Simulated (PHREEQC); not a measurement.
PHREEQC input (ion-association model, wateq4f.dat):

```
SOLUTION_MASTER_SPECIES
  Tma  Tma+  0  Tma  74.145  # tetramethylammonium, taken as a free cation
SOLUTION_SPECIES
  Tma+ = Tma+
    -log_k 0
    -gamma 4.0 0
SOLUTION 1
  temp 25
  units mol/kgw
  pH 7 charge
  F 0.1111
  Tma 0.0145
  Si 0.0001
END
```

Output:

```
Initial solution 1.

-----------------------------Solution composition------------------------------

	Elements           Molality       Moles

	F                 1.111e-01   1.111e-01
	Si                1.000e-04   1.000e-04
	Tma               1.450e-02   1.450e-02

----------------------------Description of solution----------------------------

                                       pH  =   2.457      Charge balance
                                       pe  =   4.000
                        Activity of water  =   0.998
                 Ionic strength (mol/kgw)  =   1.851e-02
                       Mass of water (kg)  =   1.000e+00
                 Total alkalinity (eq/kg)  =  -9.660e-02
                       Temperature (°C)  =  25.00
                  Electrical balance (eq)  =  -1.631e-16
 Percent error, 100*(Cat-|An|)/(Cat+|An|)  =  -0.00
                               Iterations  =  18
                                  Total H  = 1.111086e+02
                                  Total O  = 5.550622e+01

----------------------------Distribution of species----------------------------

                                               Log       Log       Log    mole V
   Species          Molality    Activity  Molality  Activity     Gamma  cm³/mol

   H+              3.909e-03   3.488e-03    -2.408    -2.457    -0.049      0.00
   OH-             3.289e-12   2.864e-12   -11.483   -11.543    -0.060     (0)
   H2O             5.551e+01   9.981e-01     1.744    -0.001     0.000     18.07
F             1.111e-01
   HF              6.588e-02   6.617e-02    -1.181    -1.179     0.002     (0)
   F-              1.452e-02   1.265e-02    -1.838    -1.898    -0.060     (0)
   H2F2            1.136e-02   1.141e-02    -1.945    -1.943     0.002     (0)
   HF2-            3.687e-03   3.211e-03    -2.433    -2.493    -0.060     (0)
   SiF6-2          1.000e-04   5.931e-05    -4.000    -4.227    -0.227     (0)
H(0)          1.715e-16
   H2              8.577e-17   8.613e-17   -16.067   -16.065     0.002     (0)
O(0)          0.000e+00
   O2              0.000e+00   0.000e+00   -60.254   -60.252     0.002     (0)
Si            1.000e-04
   SiF6-2          1.000e-04   5.931e-05    -4.000    -4.227    -0.227     (0)
   H4SiO4          6.388e-14   6.416e-14   -13.195   -13.193     0.002     (0)
   H3SiO4-         3.106e-21   2.712e-21   -20.508   -20.567    -0.059     (0)
   H2SiO4-2        8.850e-32   5.289e-32   -31.053   -31.277    -0.224     (0)
Tma           1.450e-02
   Tma+            1.450e-02   1.266e-02    -1.839    -1.897    -0.059     (0)

------------------------------Saturation indices-------------------------------

  Phase               SI** log IAP   log K(298 K,   1 atm)

  Chalcedony       -9.64    -13.19   -3.55  SiO2
  Cristobalite     -9.60    -13.19   -3.59  SiO2
  H2(g)           -12.91    -16.06   -3.15  H2
  H2O(g)           -1.51     -0.00    1.51  H2O
  O2(g)           -57.36    -60.25   -2.89  O2
  Quartz           -9.21    -13.19   -3.98  SiO2
  Silicagel       -10.17    -13.19   -3.02  SiO2
  SiO2(a)         -10.48    -13.19   -2.71  SiO2

**For a gas, SI = log10(fugacity). Fugacity = pressure * phi / 1 atm.
  For ideal gases, phi = 1.
```

Precipitation was switched off in this run. Species that the database lacks are ignored. (CH3)4N+ isn't in the database: it is added as a free cation with an ion size of 4 Å. wateq4f.dat counts part of the HF as a dimer, H2F2, which phreeqc.dat doesn't know; its constant is uncertain. SiF6-2 is the database's only silicon fluoride. Rows of some solids may be left out of the saturation table. The pe isn't typed and stays at its default of 4, so the indices of metals, sulfur and redox gases mean little.
